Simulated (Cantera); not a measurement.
A perfectly stirred reactor is fed with 3.93 % CH4, 1.06 % CO, 20.0 % O2, 75.0 % N2, equivalence ratio 0.42, at 1.00 bar; it is adiabatic with a 775 K inlet, and is followed from long to short residence time, starting on the burning branch (τ in s: 0.44, 0.19, 0.083, 0.036, 0.016, 0.0068, 0.0029, 0.0013, 0.00055, 0.00024, 0.0001, 4.5e-05).

Detailed kinetics in Cantera: GRI-Mech 3.0 (53 species, 325 reactions).

One state of this run: T (K) = 1543; x CH4 = 0.000792; x CO = 0.0161; x O2 = 0.124; x C2H4 = 2.00e-7; x CH2O = 8.08e-5; x H2O2 = 8.89e-7; x H = 0.00122. x: mole fraction; the columns are a selection and need not sum to one.

Problem. Which value of τ (s) does it belong to?
A. 0.00010
B. 0.00024
C. 4.5e-5
D. 0.19

Solution. B, 0.00024
